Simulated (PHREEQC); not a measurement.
Part of a PHREEQC output (ion-association model, phreeqc.dat) (species under 1e-09 mol/kgw left out):

```
Initial solution 1.

-----------------------------Solution composition------------------------------

	Elements           Molality       Moles

	Cl                1.550e-02   1.550e-02
	Cu(2)             7.500e-02   7.500e-02
	N(5)              1.550e-01   1.550e-01
	Na                1.550e-02   1.550e-02

----------------------------Description of solution----------------------------

                                       pH  =   2.403      Charge balance
                                       pe  =   4.000
    Specific Conductance (µS/cm,  25°C)  = 16253
                        Density (g/cm³)  =   1.00927
                               Volume (L)  =   1.00596
                        Activity of water  =   0.995
                 Ionic strength (mol/kgw)  =   2.437e-01
                       Mass of water (kg)  =   1.000e+00
                 Total alkalinity (eq/kg)  =  -5.000e-03
                       Temperature (°C)  =  25.00
                  Electrical balance (eq)  =   1.661e-10
 Percent error, 100*(Cat-|An|)/(Cat+|An|)  =   0.00
                               Iterations  =   8
                                  Total H  = 1.110174e+02
                                  Total O  = 5.597122e+01

----------------------------Distribution of species----------------------------

                                               Log       Log       Log    mole V
   Species          Molality    Activity  Molality  Activity     Gamma  cm³/mol

   H+              5.000e-03   3.950e-03    -2.301    -2.403    -0.102      0.00
   H2O             5.551e+01   9.955e-01     1.744    -0.002     0.000     18.07
Cl            1.550e-02
   Cl-             1.460e-02   1.023e-02    -1.836    -1.990    -0.154     18.50
   CuCl+           8.954e-04   6.300e-04    -3.048    -3.201    -0.153      1.21
   CuCl2           3.273e-06   3.462e-06    -5.485    -5.461     0.024     31.02
Cu(2)         7.500e-02
   Cu+2            7.410e-02   2.288e-02    -1.130    -1.641    -0.510    -25.69
   CuCl+           8.954e-04   6.300e-04    -3.048    -3.201    -0.153      1.21
   CuCl2           3.273e-06   3.462e-06    -5.485    -5.461     0.024     31.02
   CuOH+           8.194e-08   5.765e-08    -7.086    -7.239    -0.153     (0)
   Cu2(OH)2+2      4.873e-09   1.454e-09    -8.312    -8.837    -0.525     (0)
N(5)          1.550e-01
   NO3-            1.550e-01   1.049e-01    -0.810    -0.979    -0.169     29.95
Na            1.550e-02
   Na+             1.550e-02   1.145e-02    -1.810    -1.941    -0.132     -0.88

------------------------------Saturation indices-------------------------------

  Phase               SI** log IAP   log K(298 K,   1 atm)

  H2(g)           -12.86    -15.96   -3.10  H2
  H2O(g)           -1.50     -0.00    1.50  H2O
  Halite           -5.50     -3.93    1.57  NaCl
  O2(g)           -57.58    -60.47   -2.89  O2

**For a gas, SI = log10(fugacity). Fugacity = pressure * phi / 1 atm.
  For ideal gases, phi = 1.
```

**Question.** What share of the Cu does its main species hold, and what mean charge does dissolved Cu carry?

**Answer.** Cu+2 holds 99 % of the Cu; over all its species the charge per Cu is 1.99.

Precipitation was switched off in this run. Complexes and solids missing from the database can't appear. Rows of some solids may be left out of the saturation table. The pe isn't typed and stays at its default of 4, so the indices of metals, sulfur and redox gases mean little.
